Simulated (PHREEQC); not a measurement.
## Reverse-osmosis reject

Synthetic water in mg/kgw, 14 °C, pH 6.94:

```
constituent           mg/kgw
------------------  --------
Na                      1690
K                       66.5
Ca                       150
Mg                       347
Cl                      3470
S(6) as SO4              639
Alkalinity as HCO3  0.000573
Ba                      2.75
Si as SiO2              0.73
```

Valence states are taken as typed.

Equilibrium calculation in PHREEQC: Pitzer model, pitzer.dat.

The ionic strength is 0.136 mol/kgw and the specific conductance is 8550 µS/cm. The density is 1.004 g/cm³, the osmotic coefficient comes out as 0.900 and the charge-balance error comes out as 0.1 %.

| species | molality | activity | log γ |
|---|---|---|---|
| Cl- | 0.0979 | 0.0731 | -0.127 |
| Na+ | 0.0735 | 0.0570 | -0.111 |
| Mg+2 | 0.0143 | 0.00502 | -0.454 |
| SO4-2 | 0.00665 | 0.00161 | -0.615 |
| Ca+2 | 0.00374 | 0.00124 | -0.478 |
| K+ | 0.00170 | 0.00129 | -0.119 |
| Ba+2 | 2.00e-5 | 6.46e-6 | -0.491 |
| H4SiO4 | 1.21e-5 | 1.23e-5 | 0.007 |
| H+ | 1.45e-7 | 1.15e-7 | -0.100 |
| HCO3- | 7.55e-8 | 6.12e-8 | -0.092 |
| OH- | 5.16e-8 | 3.62e-8 | -0.154 |
| MgOH+ | 2.84e-8 | 2.50e-8 | -0.056 |
| CO2 | 1.80e-8 | 1.84e-8 | 0.008 |
| HSO4- | 1.72e-8 | 1.31e-8 | -0.119 |
| H3SiO4- | 1.53e-8 | 1.05e-8 | -0.163 |

No solid was allowed to form. Examples of supersaturated solids here: Barite. Others may be too. Species that the database lacks are ignored. Constants without temperature data keep their 25 °C values here.
